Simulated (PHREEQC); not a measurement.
Predominance of As at 25 °C: total As 6e-06 mol/kgw, in an inert sodium salt; pH is set by adding NaOH or an inert acid, and the ionic strength runs from 0.0010 to 0.14 mol/kgw over the map. No CO2 enters from the air. The second axis is pe, inside the stability field of water, with full redox equilibrium. The run lets Arsenolite, As_native precipitate or redissolve, and no other solid.  Each point names the form that holds most of the As.

Model: ion-association model, wateq4f.dat, run in PHREEQC.

### Question
Which form predominates at each of these points? (1) pH 6, pe -1 (Eh -0.06 V); (2) pH 13, pe 6.5 (Eh 0.38 V); (3) pH 7, pe -2.5 (Eh -0.15 V); (4) pH 13, pe -7 (Eh -0.41 V); (5) pH 1, pe 12.5 (Eh 0.74 V); (6) pH 6, pe 5 (Eh 0.30 V).

### Answer
(1) H3AsO3 (aq); (2) AsO4-3; (3) H3AsO3 (aq); (4) AsO4-3; (5) H3AsO4 (aq); (6) H2AsO4-.

Phases and species missing from the database can't appear, and slow reactions may keep a real system off this map.
